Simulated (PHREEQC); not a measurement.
Make-up at 36 °C: 0.043 mol NH4HF2, 0.0034 mol H2SiF6, 0.00025 mol H3PO4, 0.0025 mol HCl and 0.0096 mol NaCl per kg of water. It is in equilibrium with CO2 at log p = -2 (atm). Otherwise closed; pH follows from the charge balance.

All values are PHREEQC results (ion-association model, wateq4f.dat), not measurements.

Precipitation was switched off in this run.

### Question
Estimate the pH, ionic strength.

### Answer
pH 3.02; ionic strength 0.0570 mol/kgw.

### Question
In which forms is P present?

### Answer
H2PO4- 89 %, H3PO4 11 % of the P.

wateq4f.dat counts part of the HF as a dimer, H2F2, which phreeqc.dat doesn't know; its constant is uncertain. H3PO4, which wateq4f.dat lacks, is added to it with the constant of phreeqc.dat. At this temperature some constants are extrapolated from 25 °C, and those without enthalpy data are left unchanged. SiF6-2 is the database's only silicon fluoride.
